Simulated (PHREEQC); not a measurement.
PHREEQC input (ion-association model, wateq4f.dat):

```
SOLUTION 1
  temp 25
  units mmol/kgw
  pH 7 charge
  K 31
  N(5) 0.252
  Fe(3) 0.084
  B 8.3
END
```

Output:

```
Initial solution 1.

-----------------------------Solution composition------------------------------

	Elements           Molality       Moles

	B                 8.300e-03   8.300e-03
	Fe(3)             8.400e-05   8.400e-05
	K                 3.100e-02   3.100e-02
	N(5)              2.520e-04   2.520e-04

----------------------------Description of solution----------------------------

                                       pH  =  12.275      Charge balance
                                       pe  =   4.000
                        Activity of water  =   0.999
                 Ionic strength (mol/kgw)  =   3.100e-02
                       Mass of water (kg)  =   1.000e+00
                 Total alkalinity (eq/kg)  =   3.083e-02
                       Temperature (°C)  =  25.00
                  Electrical balance (eq)  =  -2.429e-17
 Percent error, 100*(Cat-|An|)/(Cat+|An|)  =  -0.00
                               Iterations  =  12
                                  Total H  = 1.110517e+02
                                  Total O  = 5.555458e+01

----------------------------Distribution of species----------------------------

                                               Log       Log       Log    mole V
   Species          Molality    Activity  Molality  Activity     Gamma  cm³/mol

   OH-             2.237e-02   1.884e-02    -1.650    -1.725    -0.075     (0)
   H+              6.082e-13   5.309e-13   -12.216   -12.275    -0.059      0.00
   H2O             5.551e+01   9.989e-01     1.744    -0.000     0.000     18.07
B             8.300e-03
   H2BO3-          8.294e-03   6.923e-03    -2.081    -2.160    -0.078     (0)
   H3BO3           6.342e-06   6.387e-06    -5.198    -5.195     0.003     (0)
Fe(3)         8.400e-05
   Fe(OH)4-        8.396e-05   7.172e-05    -4.076    -4.144    -0.068     (0)
   Fe(OH)3         4.150e-08   4.179e-08    -7.382    -7.379     0.003     (0)
   Fe(OH)2+        2.018e-13   1.724e-13   -12.695   -12.763    -0.068     (0)
   FeOH+2          5.256e-22   2.767e-22   -21.279   -21.558    -0.279     (0)
   Fe+3            7.746e-32   2.278e-32   -31.111   -31.642    -0.532     (0)
   Fe2(OH)2+4      0.000e+00   0.000e+00   -40.540   -41.686    -1.146     (0)
   Fe3(OH)4+5      0.000e+00   0.000e+00   -50.339   -52.129    -1.790     (0)
H(0)          3.962e-36
   H2              1.981e-36   1.995e-36   -35.703   -35.700     0.003     (0)
K             3.100e-02
   K+              3.100e-02   2.613e-02    -1.509    -1.583    -0.074     (0)
N(5)          2.520e-04
   NO3-            2.520e-04   2.113e-04    -3.599    -3.675    -0.077     (0)
O(0)          2.075e-21
   O2              1.037e-21   1.045e-21   -20.984   -20.981     0.003     (0)

------------------------------Saturation indices-------------------------------

  Phase               SI** log IAP   log K(298 K,   1 atm)

  Fe(OH)3(a)        0.29      5.18    4.89  Fe(OH)3
  Goethite          6.18      5.18   -1.00  FeOOH
  H2(g)           -32.55    -35.70   -3.15  H2
  H2O(g)           -1.51     -0.00    1.51  H2O
  Hematite         14.37     10.36   -4.01  Fe2O3
  Maghemite         3.98     10.36    6.39  Fe2O3
  O2(g)           -18.09    -20.98   -2.89  O2

**For a gas, SI = log10(fugacity). Fugacity = pressure * phi / 1 atm.
  For ideal gases, phi = 1.
```

This is a speciation only: nothing precipitates in the calculation. Saturation is exceeded, for instance for Fe(OH)3(a), Hematite (slow to form); the values hold only as long as no solid forms. Species that the database lacks are ignored. Rows of some solids may be left out of the saturation table. The pe isn't typed and stays at its default of 4, so the indices of metals, sulfur and redox gases mean little.
